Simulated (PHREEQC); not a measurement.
Brackish or sea water (model solution)

Synthetic water in mmol/kgw, 25 °C, pH 7.36, pe -1.4:

```json
[
 {"constituent": "Na", "mmol/kgw": "540"},
 {"constituent": "K", "mmol/kgw": "6.82"},
 {"constituent": "Ca", "mmol/kgw": "26.7"},
 {"constituent": "Mg", "mmol/kgw": "44.7"},
 {"constituent": "Cl", "mmol/kgw": "567"},
 {"constituent": "S(6)", "mmol/kgw": "60"},
 {"constituent": "Alkalinity (meq/kgw)", "mmol/kgw": "1.05"},
 {"constituent": "Br", "mmol/kgw": "0.344"},
 {"constituent": "Ba", "mmol/kgw": "0.04"},
 {"constituent": "B", "mmol/kgw": "0.279"},
 {"constituent": "Zn", "mmol/kgw": "0.654"},
 {"constituent": "Fe(2)", "mmol/kgw": "0.947"},
 {"constituent": "Si", "mmol/kgw": "0.239"}
]
```

Valence states are taken as typed.

The numbers come from PHREEQC with the ion-association model, phreeqc.dat.

```json
{
 "ionic_strength": "0.733 mol/kgw",
 "activity_of_water": "0.979",
 "density": "1.027 g/cm³",
 "charge_balance_error": "0.3 %"
}
```

| species | molality | activity | log γ |
|---|---|---|---|
| Cl- | 0.567 | 0.355 | -0.204 |
| Na+ | 0.525 | 0.378 | -0.143 |
| Mg+2 | 0.0343 | 0.00990 | -0.539 |
| SO4-2 | 0.0300 | 0.00527 | -0.755 |
| Ca+2 | 0.0223 | 0.00553 | -0.605 |
| NaSO4- | 0.0149 | 0.00997 | -0.173 |
| MgSO4 | 0.0103 | 0.0122 | 0.073 |

This is a speciation only: nothing precipitates in the calculation. Saturation is exceeded, for instance for Barite, Siderite; the values hold only as long as no solid forms. Caution: at this ionic strength the ion-association model is outside its range; a Pitzer model would be the better tool where its parameters exist.
